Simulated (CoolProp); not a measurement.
CHF3 (R23) at 298.15 K and 13 MPa flows at 0.19 m/s in a round tube of 2 mm bore and 1.5 µm roughness, fully developed (64/Re and Nu = 3.66 if laminar; Colebrook and Gnielinski if turbulent). Each further row changes one setting.

Values from CoolProp's reference Helmholtz-energy equation of state, Penoncello 2003.

```tsv
case	Reynolds number	Darcy friction factor	pressure drop (Pa/m)	heat-transfer coefficient (W/(m² K))	mass flow (kg/h)
as stated	4240	0.0400	368	809	2.19
velocity 0.38 m/s	8480	0.0333	(withheld)	(withheld)	4.38
diameter 4 mm	8480	(withheld)	(withheld)	(withheld)	(withheld)
```

Q: Complete the blanks.

A: 
- velocity 0.38 m/s, pressure drop (Pa/m): 1230
- velocity 0.38 m/s, heat-transfer coefficient (W/(m² K)): 1600
- diameter 4 mm, Darcy friction factor: 0.0328
- diameter 4 mm, pressure drop (Pa/m): 151
- diameter 4 mm, heat-transfer coefficient (W/(m² K)): 788
- diameter 4 mm, mass flow (kg/h): 8.75

Viscosity comes from a separate model (Shan 2000). Thermal conductivity comes from a separate model (Shan 2000).
